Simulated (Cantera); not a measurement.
A Cantera script and what it prints.

```python
import numpy as np
import cantera as ct

gas_names = """
    C CF CF2 CF3 CF4 C2 C2F2 C2F4 C3 C4 C5 F F2
""".split()
cond_names = """
    C(gr)
""".split()


def load(file, names, dense=False):
    # The tables refer to 1 bar. Condensed volumes are neglected.
    table = {s.name: s for s in ct.Species.list_from_file(file)}
    out = []
    for n in names:
        d = dict(table[n].input_data)
        d["thermo"] = dict(d["thermo"], **{"reference-pressure": 1e5})
        if dense:
            d["equation-of-state"] = {"model": "constant-volume", "density": "1e6 g/cm^3"}
        out.append(ct.Species.from_dict(d))
    return out


gas = ct.Solution(thermo="ideal-gas", species=load("nasa_gas.yaml", gas_names))
cond = {s.name: ct.Solution(thermo="fixed-stoichiometry", species=[s], name=s.name)
        for s in load("nasa_condensed.yaml", cond_names, dense=True)}
atoms = {
    'c-C4F8': {'C': 4, 'F': 8},
    'F2': {'F': 2},
}
top_T = {'C(gr)': 4500}  # K; cautious upper limits of use, not melting points


def equilibrate(T, P, feed):
    n = {}
    for name, mol in feed.items():
        for a, k in atoms[name].items():
            n[a] = n.get(a, 0.0) + k * mol
    gas.TPX = T, P, n
    mass = sum(n.values()) * gas.mean_molecular_weight
    gas.equilibrate("TP")
    valid = [c for c in cond.values() if c.min_temp <= T <= top_T.get(c.name, c.max_temp)]
    mix = ct.Mixture([(gas, mass / gas.mean_molecular_weight)] + [(c, 0.0) for c in valid])
    mix.T, mix.P = T, P
    mix.equilibrate("TP", solver="gibbs", rtol=1e-10, max_steps=50000)
    return mix


results = []
feed = {'c-C4F8': 1, 'F2': 0.017}  # mol
P = 4400  # Pa
for T in [1148, 1298, 1448, 1598, 1748, 1898, 2048, 2198, 2348, 2498, 2648, 2798, 2948, 3098]:
    mix = equilibrate(T, P, feed)
    results.append((T, P, feed, dict(zip(mix.species_names, mix.species_moles))))
    x = sorted(zip(gas.X, gas.species_names), reverse=True)
    print(f"T = {T:g} K  P = {P:g} Pa  gas = {mix.phase_moles(0):.4g} mol")
    print("   x: " + "  ".join(f"{s} {v:.3e}" for v, s in x if v > 1e-05))
    print("   condensed (mol): " + ("  ".join(f"{mix.phase(i).name} {mix.phase_moles(i):.4g}"
          for i in range(1, mix.n_phases) if mix.phase_moles(i) > 1e-12) or "none"))
```

Result:

```
T = 1148 K  P = 4400 Pa  gas = 2.009 mol
   x: CF4 1.000e+00
   condensed (mol): C(gr) 1.991
T = 1298 K  P = 4400 Pa  gas = 2.009 mol
   x: CF4 1.000e+00
   condensed (mol): C(gr) 1.991
T = 1448 K  P = 4400 Pa  gas = 2.009 mol
   x: CF4 9.999e-01  CF2 9.109e-05  CF3 3.563e-05
   condensed (mol): C(gr) 1.991
T = 1598 K  P = 4400 Pa  gas = 2.01 mol
   x: CF4 9.989e-01  CF2 8.027e-04  CF3 2.085e-04  F 9.738e-05
   condensed (mol): C(gr) 1.991
T = 1748 K  P = 4400 Pa  gas = 2.015 mol
   x: CF4 9.935e-01  CF2 4.822e-03  CF3 8.945e-04  F 7.523e-04
   condensed (mol): C(gr) 1.987
T = 1898 K  P = 4400 Pa  gas = 2.038 mol
   x: CF4 9.713e-01  CF2 2.148e-02  F 4.191e-03  CF3 2.998e-03  CF 1.142e-05
   condensed (mol): C(gr) 1.97
T = 2048 K  P = 4400 Pa  gas = 2.12 mol
   x: CF4 8.996e-01  CF2 7.430e-02  F 1.790e-02  CF3 8.037e-03  CF 1.047e-04
   condensed (mol): C(gr) 1.918
T = 2198 K  P = 4400 Pa  gas = 2.363 mol
   x: CF4 7.222e-01  CF2 1.999e-01  F 6.041e-02  CF3 1.675e-02  CF 6.794e-04  C2F4 1.930e-05
   condensed (mol): C(gr) 1.78
T = 2348 K  P = 4400 Pa  gas = 2.979 mol
   x: CF4 4.178e-01  CF2 3.950e-01  F 1.597e-01  CF3 2.427e-02  CF 3.163e-03  C2F4 2.932e-05  C2F2 2.094e-05
   condensed (mol): C(gr) 1.497
T = 2498 K  P = 4400 Pa  gas = 4.101 mol
   x: CF2 5.161e-01  F 3.189e-01  CF4 1.340e-01  CF3 2.054e-02  CF 1.035e-02  C2F2 5.243e-05  C2F4 2.198e-05  C3 1.095e-05
   condensed (mol): C(gr) 1.207
T = 2648 K  P = 4400 Pa  gas = 5.21 mol
   x: F 4.902e-01  CF2 4.514e-01  CF 2.456e-02  CF4 2.343e-02  CF3 1.018e-02  C3 9.892e-05  C2F2 8.171e-05  C 2.580e-05
   condensed (mol): C(gr) 1.342
T = 2798 K  P = 4400 Pa  gas = 6.057 mol
   x: F 6.349e-01  CF2 3.107e-01  CF 4.672e-02  CF3 3.730e-03  CF4 2.992e-03  C3 7.002e-04  C 1.465e-04  C2F2 9.426e-05  C2 6.834e-05
   condensed (mol): C(gr) 1.779
T = 2948 K  P = 4400 Pa  gas = 6.79 mol
   x: F 7.322e-01  CF2 1.851e-01  CF 7.589e-02  C3 4.032e-03  CF3 1.154e-03  C 6.962e-04  C2 4.054e-04  CF4 3.289e-04  C2F2 8.936e-05  C5 6.287e-05  C4 1.172e-05
   condensed (mol): C(gr) 2.122
T = 3098 K  P = 4400 Pa  gas = 7.479 mol
   x: F 7.682e-01  CF 1.082e-01  CF2 9.832e-02  C3 1.947e-02  C 2.841e-03  C2 2.017e-03  C5 4.751e-04  CF3 3.133e-04  C4 8.635e-05  C2F2 7.224e-05  CF4 3.236e-05
   condensed (mol): C(gr) 1.943
```

Method: chemical equilibrium by Gibbs-energy minimisation in Cantera with the NASA 1993 tables (ideal gas, pure condensed phases). The feed counts by its element totals alone. The tables' values for C2F4 are old estimates; treat these amounts as uncertain. Gases not in the tables: C2F6 and larger saturated fluorocarbons.
